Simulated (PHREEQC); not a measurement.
PHREEQC input (ion-association model, phreeqc.dat):

```
SOLUTION 1
  temp 20
  units mol/kgw
  pH 7 charge
  C(4) 0.00042
  Na 0.00084
END
```

Output (species under 1e-08 mol/kgw left out):

```
Initial solution 1.

-----------------------------Solution composition------------------------------

	Elements           Molality       Moles

	C(4)              4.200e-04   4.200e-04
	Na                8.400e-04   8.400e-04

----------------------------Description of solution----------------------------

                                       pH  =  10.420      Charge balance
                                       pe  =   4.000
    Specific Conductance (µS/cm,  20°C)  = 103
                        Density (g/cm³)  =   0.99825
                               Volume (L)  =   1.00180
                        Activity of water  =   1.000
                 Ionic strength (mol/kgw)  =   1.068e-03
                       Mass of water (kg)  =   1.000e+00
                 Total alkalinity (eq/kg)  =   8.400e-04
                       Total CO2 (mol/kg)  =   4.200e-04
                       Temperature (°C)  =  20.00
                  Electrical balance (eq)  =   1.719e-16
 Percent error, 100*(Cat-|An|)/(Cat+|An|)  =   0.00
                               Iterations  =   8
                                  Total H  = 1.110128e+02
                                  Total O  = 5.550766e+01

----------------------------Distribution of species----------------------------

                                               Log       Log       Log    mole V
   Species          Molality    Activity  Molality  Activity     Gamma  cm³/mol

   OH-             1.869e-04   1.802e-04    -3.728    -3.744    -0.016     -4.33
   H2O             5.551e+01   1.000e+00     1.744    -0.000     0.000     18.05
C(4)          4.200e-04
   CO3-2           2.307e-04   1.998e-04    -3.637    -3.699    -0.063     -5.74
   HCO3-           1.868e-04   1.802e-04    -3.729    -3.744    -0.016     24.28
   NaCO3-          2.411e-06   2.325e-06    -5.618    -5.634    -0.016     -1.54
   NaHCO3          8.422e-08   8.424e-08    -7.075    -7.075     0.000      1.80
   CO2             1.649e-08   1.649e-08    -7.783    -7.783     0.000     34.19
Na            8.400e-04
   Na+             8.375e-04   8.077e-04    -3.077    -3.093    -0.016     -1.76
   NaCO3-          2.411e-06   2.325e-06    -5.618    -5.634    -0.016     -1.54
   NaHCO3          8.422e-08   8.424e-08    -7.075    -7.075     0.000      1.80

------------------------------Saturation indices-------------------------------

  Phase               SI** log IAP   log K(293 K,   1 atm)

  CO2(g)           -6.38     -7.78   -1.41  CO2
  H2(g)           -28.88    -31.97   -3.09  H2
  H2O(g)           -1.63     -0.00    1.63  H2O
  O2(g)           -27.23    -30.08   -2.85  O2

**For a gas, SI = log10(fugacity). Fugacity = pressure * phi / 1 atm.
  For ideal gases, phi = 1.
```

This is a speciation only: nothing precipitates in the calculation. Rows of some solids may be left out of the saturation table. The pe isn't typed and stays at its default of 4, so the indices of metals, sulfur and redox gases mean little.
